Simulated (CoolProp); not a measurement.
The fluid at 484.74 K and 0.815 MPa (gas) is heated at constant pressure to 520.6 K. The same conditions are run with several fluids, on thermodynamics alone (safety and materials aside).

Model: reference Helmholtz-energy equation of state of each fluid (hexamethyldisiloxane (MM): Thol 2016; dimethyl ether: Wu 2011; cis-2-butene: Lemmon 2005; n-butane: Bücker 2006; 1-butene: Lemmon 2005), in CoolProp.

```json
[
 {"fluid": "hexamethyldisiloxane (MM)", "heat (kJ/kg)": "…", "final density (kg/m³)": "36.7"},
 {"fluid": "dimethyl ether", "heat (kJ/kg)": "…", "final density (kg/m³)": "…"},
 {"fluid": "cis-2-butene", "heat (kJ/kg)": "…", "final density (kg/m³)": "…"},
 {"fluid": "n-butane", "heat (kJ/kg)": "…", "final density (kg/m³)": "11.4"},
 {"fluid": "1-butene", "heat (kJ/kg)": "…", "final density (kg/m³)": "…"}
]
```

Question: Some entries are withheld; supply them.

Answer: 
- hexamethyldisiloxane (MM), heat (kJ/kg): 77.0
- dimethyl ether, heat (kJ/kg): 74.0
- dimethyl ether, final density (kg/m³): 8.88
- cis-2-butene, heat (kJ/kg): 81.0
- cis-2-butene, final density (kg/m³): 11.0
- n-butane, heat (kJ/kg): 93.8
- 1-butene, heat (kJ/kg): 84.3
- 1-butene, final density (kg/m³): 10.9
